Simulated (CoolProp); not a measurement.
A single-stage vapour-compression cycle with the fluid: evaporating at 256.15 K (dew point), condensing at 296.15 K (bubble point), superheat 8 K, subcooling 2 K, compressor efficiency 0.75, no pressure losses. The same conditions are run with several fluids, on thermodynamics alone (safety and materials aside).

Computed with CoolProp (reference Helmholtz-energy equation of state of each fluid (isopentane: Lemmon 2006; dimethyl ether: Wu 2011; R236FA: Pan 2012; R124: de Vries 1995; CH2F2 (R32): Tillner-Roth 1997; n-pentane: Thol 2019)).

| fluid | cooling COP | pressure ratio | discharge temperature (K) | refrigerating effect (kJ/kg) | volumetric capacity (kJ/m³) |
|---|---|---|---|---|---|
| isopentane | 4.23 | 5.47 | 311.1 | 305 | 158 |
| dimethyl ether | … | 3.96 | 332.7 | 379 | 1160 |
| R236FA | 4.06 | 5.02 | 307.6 | … | 459 |
| R124 | 4.11 | 4.40 | … | … | 694 |
| CH2F2 (R32) | 3.91 | 3.53 | 357.2 | 281 | 3340 |
| n-pentane | … | 5.98 | 312.7 | 325 | … |

Problem. Fill in the missing entries.

Solution. 
- dimethyl ether, cooling COP: 4.18
- R236FA, refrigerating effect (kJ/kg): 128
- R124, discharge temperature (K): 314.3
- R124, refrigerating effect (kJ/kg): 132
- n-pentane, cooling COP: 4.25
- n-pentane, volumetric capacity (kJ/m³): 114
